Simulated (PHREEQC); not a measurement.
Part of a PHREEQC output (ion-association model, wateq4f.dat) (species under 1e-09 mol/kgw left out):

```
Initial solution 1.

-----------------------------Solution composition------------------------------

	Elements           Molality       Moles

	Cl                1.300e-02   1.300e-02
	F                 3.500e-03   3.500e-03
	Li                1.300e-02   1.300e-02
	Mn(2)             2.800e-02   2.800e-02
	Na                3.500e-03   3.500e-03
	S(6)              2.800e-02   2.800e-02

----------------------------Description of solution----------------------------

                                       pH  =   6.680      Charge balance
                                       pe  =   4.000
                        Activity of water  =   0.999
                 Ionic strength (mol/kgw)  =   8.939e-02
                       Mass of water (kg)  =   1.000e+00
                 Total alkalinity (eq/kg)  =   1.393e-15
                       Temperature (°C)  =  25.00
                  Electrical balance (eq)  =   2.438e-11
 Percent error, 100*(Cat-|An|)/(Cat+|An|)  =   0.00
                               Iterations  =   5
                                  Total H  = 1.110124e+02
                                  Total O  = 5.561822e+01

----------------------------Distribution of species----------------------------

                                               Log       Log       Log    mole V
   Species          Molality    Activity  Molality  Activity     Gamma  cm³/mol

   H+              2.518e-07   2.090e-07    -6.599    -6.680    -0.081      0.00
   OH-             6.212e-08   4.783e-08    -7.207    -7.320    -0.113     (0)
   H2O             5.551e+01   9.987e-01     1.744    -0.001     0.000     18.07
Cl            1.300e-02
   Cl-             1.262e-02   9.748e-03    -1.899    -2.011    -0.112     (0)
   MnCl+           3.781e-04   2.988e-04    -3.422    -3.525    -0.102     (0)
   MnCl2           1.245e-06   1.271e-06    -5.905    -5.896     0.009     (0)
   MnCl3-          4.319e-09   3.413e-09    -8.365    -8.467    -0.102     (0)
F             3.500e-03
   F-              3.327e-03   2.562e-03    -2.478    -2.591    -0.113     (0)
   MnF+            1.687e-04   1.333e-04    -3.773    -3.875    -0.102     (0)
   NaF             3.850e-06   3.930e-06    -5.415    -5.406     0.009     (0)
   HF              7.866e-07   8.029e-07    -6.104    -6.095     0.009     (0)
   HF2-            1.025e-08   7.892e-09    -7.989    -8.103    -0.113     (0)
Li            1.300e-02
   Li+             1.261e-02   1.011e-02    -1.899    -1.995    -0.096     (0)
   LiSO4-          3.939e-04   3.112e-04    -3.405    -3.507    -0.102     (0)
Mn(2)         2.800e-02
   Mn+2            1.821e-02   7.523e-03    -1.740    -2.124    -0.384     (0)
   MnSO4           9.245e-03   9.437e-03    -2.034    -2.025     0.009     (0)
   MnCl+           3.781e-04   2.988e-04    -3.422    -3.525    -0.102     (0)
   MnF+            1.687e-04   1.333e-04    -3.773    -3.875    -0.102     (0)
   MnCl2           1.245e-06   1.271e-06    -5.905    -5.896     0.009     (0)
   MnOH+           1.169e-06   9.240e-07    -5.932    -6.034    -0.102     (0)
   MnCl3-          4.319e-09   3.413e-09    -8.365    -8.467    -0.102     (0)
Na            3.500e-03
   Na+             3.378e-03   2.666e-03    -2.471    -2.574    -0.103     (0)
   NaSO4-          1.186e-04   9.425e-05    -3.926    -4.026    -0.100     (0)
   NaF             3.850e-06   3.930e-06    -5.415    -5.406     0.009     (0)
S(6)          2.800e-02
   SO4-2           1.824e-02   7.054e-03    -1.739    -2.152    -0.413     (0)
   MnSO4           9.245e-03   9.437e-03    -2.034    -2.025     0.009     (0)
   LiSO4-          3.939e-04   3.112e-04    -3.405    -3.507    -0.102     (0)
   NaSO4-          1.186e-04   9.425e-05    -3.926    -4.026    -0.100     (0)
   HSO4-           1.829e-07   1.433e-07    -6.738    -6.844    -0.106     (0)

------------------------------Saturation indices-------------------------------

  Phase               SI** log IAP   log K(298 K,   1 atm)

  Birnessite      -11.01     32.59   43.60  MnO2
  H2(g)           -21.36    -24.51   -3.15  H2
  H2O(g)           -1.51     -0.00    1.51  H2O
  Halite           -6.17     -4.59    1.58  NaCl
  Hausmannite      -5.96     55.07   61.03  Mn3O4
  Manganite        -3.43     21.91   25.34  MnOOH
  Mirabilite       -6.19     -7.31   -1.11  Na2SO4:10H2O
  MnCl2:4H2O       -8.86     -6.15    2.71  MnCl2:4H2O
  MnSO4            -6.94     -4.28    2.67  MnSO4
  Nsutite          -9.97     32.59   42.56  MnO2
  O2(g)           -40.47    -43.36   -2.89  O2
  Pyrochroite      -3.97     11.23   15.20  Mn(OH)2
  Pyrolusite       -8.79     32.59   41.38  MnO2
  Thenardite       -7.12     -7.30   -0.18  Na2SO4

**For a gas, SI = log10(fugacity). Fugacity = pressure * phi / 1 atm.
  For ideal gases, phi = 1.
```

### Question
What share of the S does its main species hold, and what mean charge does dissolved S carry?

### Answer
SO4-2 holds 65 % of the S; over all its species the charge per S is -1.32.

Precipitation was switched off in this run. Rows of some solids may be left out of the saturation table. The pe isn't typed and stays at its default of 4, so the indices of metals, sulfur and redox gases mean little.
